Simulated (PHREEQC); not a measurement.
0.025 g of hydrous ferric oxide (600 m²/g; 0.2 weak and 0.005 strong sites per Fe, Dzombak-Morel constants, diffuse double layer) in 1 kg of water with 0.005 mol/kgw of an inert sodium salt and 1.6e-05 mol/kgw CdCl2, at 25 °C; the pH is set by adding NaOH or the inert anion's acid. Oxygen alone is held at its pressure in air (log pO2 = -0.68). CO2 from the air is kept out. Precipitation was switched off in this run.

Base run: PHREEQC, ion-association model, wateq4f.dat. Each further column changes one thing. The table gives surface potential ψ (mV).

| pH | base | background salt from 0.005 to 0.0005 mol/kgw | oxide from 0.025 to 0.12 g/kgw | 0.00011 mol/kgw CuSO4 added |
|---|---|---|---|---|
| 4 | 194 | 215 | 194 | 107 |
| 5.33 | 144 | 156 | 144 | 100 |
| 6 | 114 | 121 | 114 | 106 |
| 6.67 | 82 | 86 | 82 | 115 |
| 8 | 26 | 27 | 12 | 88 |
| 9.33 | -31 | -32 | -61 | 23 |
| 10 | -67 | -71 | -97 | -12 |
| 10.67 | -101 | -107 | -129 | -50 |
| 12 | -142 | -147 | -168 | -119 |

 In at least one series the solution becomes supersaturated in solids that the run did not let form, among them Cu(OH)2, Brochantite, Antlerite. The database's constant for dissolved Cu(OH)2 is higher than later reviews accept.
